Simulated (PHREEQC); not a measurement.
PHREEQC input (ion-association model, wateq4f.dat):

```
SOLUTION 1
  temp 25
  units mol/kgw
  pH 7 charge
  Cl 0.0042
  Pb 0.0021
  N(5) 0.00302
  K 0.0022
  Cu(2) 0.00041
END
```

Output (species under 1e-10 mol/kgw left out):

```
Initial solution 1.

-----------------------------Solution composition------------------------------

	Elements           Molality       Moles

	Cl                4.200e-03   4.200e-03
	Cu(2)             4.100e-04   4.100e-04
	K                 2.200e-03   2.200e-03
	N(5)              3.020e-03   3.020e-03
	Pb                2.100e-03   2.100e-03

----------------------------Description of solution----------------------------

                                       pH  =   5.246      Charge balance
                                       pe  =   4.000
                        Activity of water  =   1.000
                 Ionic strength (mol/kgw)  =   9.214e-03
                       Mass of water (kg)  =   1.000e+00
                 Total alkalinity (eq/kg)  =  -2.048e-18
                       Temperature (°C)  =  25.00
                  Electrical balance (eq)  =   2.909e-17
 Percent error, 100*(Cat-|An|)/(Cat+|An|)  =   0.00
                               Iterations  =   9
                                  Total H  = 1.110124e+02
                                  Total O  = 5.551528e+01

----------------------------Distribution of species----------------------------

                                               Log       Log       Log    mole V
   Species          Molality    Activity  Molality  Activity     Gamma  cm³/mol

   H+              6.198e-06   5.677e-06    -5.208    -5.246    -0.038      0.00
   OH-             1.952e-09   1.763e-09    -8.710    -8.754    -0.044     (0)
   H2O             5.551e+01   9.998e-01     1.744    -0.000     0.000     18.07
Cl            4.200e-03
   Cl-             3.998e-03   3.613e-03    -2.398    -2.442    -0.044     (0)
   PbCl+           1.966e-04   1.780e-04    -3.706    -3.750    -0.043     (0)
   CuCl+           2.987e-06   2.702e-06    -5.525    -5.568    -0.043     (0)
   PbCl2           1.017e-06   1.019e-06    -5.993    -5.992     0.001     (0)
   CuCl2           5.233e-09   5.244e-09    -8.281    -8.280     0.001     (0)
   PbCl3-          3.232e-09   2.926e-09    -8.490    -8.534    -0.043     (0)
Cu(2)         4.100e-04
   Cu+2            4.060e-04   2.779e-04    -3.392    -3.556    -0.165     (0)
   CuCl+           2.987e-06   2.702e-06    -5.525    -5.568    -0.043     (0)
   CuOH+           5.409e-07   4.894e-07    -6.267    -6.310    -0.043     (0)
   Cu(OH)2         1.797e-07   1.801e-07    -6.745    -6.745     0.001     (0)
   Cu2(OH)2+2      1.561e-07   1.048e-07    -6.807    -6.980    -0.173     (0)
   CuCl2           5.233e-09   5.244e-09    -8.281    -8.280     0.001     (0)
K             2.200e-03
   K+              2.200e-03   1.988e-03    -2.658    -2.702    -0.044     (0)
N(5)          3.020e-03
   NO3-            2.966e-03   2.676e-03    -2.528    -2.573    -0.045     (0)
   PbNO3+          5.410e-05   4.897e-05    -4.267    -4.310    -0.043     (0)
Pb            2.100e-03
   Pb+2            1.843e-03   1.237e-03    -2.734    -2.908    -0.173     (0)
   PbCl+           1.966e-04   1.780e-04    -3.706    -3.750    -0.043     (0)
   PbNO3+          5.410e-05   4.897e-05    -4.267    -4.310    -0.043     (0)
   PbOH+           4.694e-06   4.249e-06    -5.328    -5.372    -0.043     (0)
   PbCl2           1.017e-06   1.019e-06    -5.993    -5.992     0.001     (0)
   Pb2OH+3         2.885e-07   1.177e-07    -6.540    -6.929    -0.389     (0)
   PbCl3-          3.232e-09   2.926e-09    -8.490    -8.534    -0.043     (0)
   Pb(OH)2         2.905e-10   2.912e-10    -9.537    -9.536     0.001     (0)

------------------------------Saturation indices-------------------------------

  Phase               SI** log IAP   log K(298 K,   1 atm)

  Atacamite        -1.16      6.18    7.34  Cu2(OH)3Cl
  Cotunnite        -3.02     -7.79   -4.77  PbCl2
  Cu(OH)2          -1.70      6.94    8.64  Cu(OH)2
  Cu2(OH)3NO3      -3.19      6.05    9.24  Cu2(OH)3NO3
  H2(g)           -18.49    -21.64   -3.15  H2
  H2O(g)           -1.51     -0.00    1.51  H2O
  Litharge         -5.14      7.58   12.72  PbO
  Massicot         -5.33      7.58   12.91  PbO
  Melanothallite  -12.17     -8.44    3.73  CuCl2
  Minium          -32.45     41.24   73.69  Pb3O4
  O2(g)           -46.20    -49.10   -2.89  O2
  Pb(OH)2          -0.57      7.58    8.15  Pb(OH)2
  Pb2O(OH)2       -11.03     15.17   26.20  PbO:Pb(OH)2
  Pb2O3           -27.38     33.66   61.04  Pb2O3
  PbMetal         -15.18    -10.91    4.27  Pb
  PbO:0.3H2O       -5.40      7.58   12.98  PbO:0.33H2O
  Plattnerite     -23.22     26.08   49.30  PbO2
  Tenorite         -0.68      6.94    7.62  CuO

**For a gas, SI = log10(fugacity). Fugacity = pressure * phi / 1 atm.
  For ideal gases, phi = 1.
```

Precipitation was switched off in this run. Species that the database lacks are ignored. Rows of some solids may be left out of the saturation table. The pe isn't typed and stays at its default of 4, so the indices of metals, sulfur and redox gases mean little.
